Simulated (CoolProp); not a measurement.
The fluid at 298.15 K and 1.13 MPa is throttled through a valve to 0.0339 MPa with no heat exchange. The same conditions are run with several fluids, on thermodynamics alone (safety and materials aside).

The numbers come from the reference Helmholtz-energy equation of state of each fluid (CHF3 (R23): Penoncello 2003; ethylene: Smukala 2000; C2F6 (R116): Lemmon 2006; hydrogen chloride: Thol 2018; fluorine: de Reuck 1990) in CoolProp.

**Question.** Rank CHF3 (R23), ethylene, C2F6 (R116), hydrogen chloride, fluorine by temperature change (K), highest first.

**Answer.** fluorine (-2.1), C2F6 (R116) (-10.2), ethylene (-11.9), CHF3 (R23) (-15.2), hydrogen chloride (-18.4)

```csv
fluid,final density (kg/m³)
CHF3 (R23),1.01
ethylene,0.400
C2F6 (R116),1.96
hydrogen chloride,0.533
fluorine,0.523
```
